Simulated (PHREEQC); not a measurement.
Consider water at 58 °C with 0.081 mol HNO3 and 0.004 mol Fe(NO3)3 per kg of water. Closed to the air; pH follows from the charge balance.

Model: ion-association model, phreeqc.dat, run in PHREEQC.

**Question.** Give the saturation index SI = log(IAP/K) of Hematite (Fe2O3), Goethite (FeOOH), before anything precipitates. Which could form?

**Answer.** Hematite +6.70; Goethite +2.28. Supersaturated: Hematite, Goethite. (pH 1.18.)

At this temperature some constants are extrapolated from 25 °C, and those without enthalpy data are left unchanged.
